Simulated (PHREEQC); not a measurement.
## Alkaline etch or developer: speciation

Dissolve 0.0039 mol/kgw NH3, 0.013 mol/kgw K2SiO3 and 6.6e-05 mol/kgw Na2CO3 at 75 °C. Closed to the air; pH follows from the charge balance.

Computed with PHREEQC (ion-association model, wateq4f.dat).

Question: Give the saturation index SI = log(IAP/K) of Chalcedony (SiO2), SiO2(a) (SiO2), Quartz (SiO2), before anything precipitates. Which could form?

Answer: Chalcedony -0.41; SiO2(a) -1.10; Quartz -0.11. All of them are undersaturated. (pH 10.73.)

At this temperature some constants are extrapolated from 25 °C, and those without enthalpy data are left unchanged.
